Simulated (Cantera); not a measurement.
An adiabatic, constant-volume homogeneous reactor starts with C2H4 : O2 : N2 = 1 : 7.14 : 26.9 (molar parts), at 1523 K and 0.320 bar. Integrator tolerance rtol = 1e-08.

Computed with Cantera and GRI-Mech 3.0 (53 species, 325 reactions). GRI-Mech 3.0 was tuned for natural gas; its chemistry of ethylene as a main component is partial and can be far from experiment.

**Question.** What does this change do: initial temperature 1523 to 1625 K?

**Answer.** 
| quantity | before | after |
|---|---|---|
| time of steepest temperature rise | 0.117 ms | 82.3 µs |
| temperature at 9.00 s | 2517 K | 2561 K |
| equilibrium temperature | 2517 K | 2561 K |
| x(C2H4) at 9.00 s | <1e-12 (gas-phase equilibrium <1e-12) | <1e-12 (gas-phase equilibrium <1e-12) |
| x(O2) at 9.00 s | 0.107 (gas-phase equilibrium 0.107) | 0.106 (gas-phase equilibrium 0.106) |
| x(O) at 9.00 s | 0.00708 (gas-phase equilibrium 0.00708) | 0.00893 (gas-phase equilibrium 0.00893) |
| x(H2O) at 9.00 s | 0.0491 (gas-phase equilibrium 0.0491) | 0.0476 (gas-phase equilibrium 0.0476) |
| x(NO) at 9.00 s | 0.0166 (gas-phase equilibrium 0.0166) | 0.0178 (gas-phase equilibrium 0.0178) |
| x(CH3) at 9.00 s | <1e-12 (gas-phase equilibrium <1e-12) | <1e-12 (gas-phase equilibrium <1e-12) |

**Question.** What does this change do: initial temperature 1523 to 1575 K?

**Answer.** 
```csv
quantity,before,after
time of steepest temperature rise,0.117 ms,97.3 µs
temperature at 9.00 s,2517 K,2540 K
equilibrium temperature,2517 K,2540 K
x(C2H4) at 9.00 s,<1e-12 (gas-phase equilibrium <1e-12),<1e-12 (gas-phase equilibrium <1e-12)
x(O2) at 9.00 s,0.107 (gas-phase equilibrium 0.107),0.107 (gas-phase equilibrium 0.107)
x(O) at 9.00 s,0.00708 (gas-phase equilibrium 0.00708),0.00799 (gas-phase equilibrium 0.00799)
x(H2O) at 9.00 s,0.0491 (gas-phase equilibrium 0.0491),0.0484 (gas-phase equilibrium 0.0484)
x(NO) at 9.00 s,0.0166 (gas-phase equilibrium 0.0166),0.0172 (gas-phase equilibrium 0.0172)
x(CH3) at 9.00 s,<1e-12 (gas-phase equilibrium <1e-12),<1e-12 (gas-phase equilibrium <1e-12)
```

**Question.** What does this change do: pressure from 0.320 bar to 22.0 bar?

**Answer.** 
```tsv
quantity	before	after
time of steepest temperature rise	0.117 ms	4.98 µs
temperature at 9.00 s	2517 K	2649 K
equilibrium temperature	2517 K	2649 K
x(C2H4) at 9.00 s	<1e-12 (gas-phase equilibrium <1e-12)	<1e-12 (gas-phase equilibrium <1e-12)
x(O2) at 9.00 s	0.107 (gas-phase equilibrium 0.107)	0.106 (gas-phase equilibrium 0.106)
x(O) at 9.00 s	0.00708 (gas-phase equilibrium 0.00708)	0.00153 (gas-phase equilibrium 0.00153)
x(H2O) at 9.00 s	0.0491 (gas-phase equilibrium 0.0491)	0.0537 (gas-phase equilibrium 0.0537)
x(NO) at 9.00 s	0.0166 (gas-phase equilibrium 0.0166)	0.0206 (gas-phase equilibrium 0.0206)
x(CH3) at 9.00 s	<1e-12 (gas-phase equilibrium <1e-12)	<1e-12 (gas-phase equilibrium <1e-12)
```
The pressure lies above the range GRI-Mech 3.0 was tuned for (to about 10 atm).
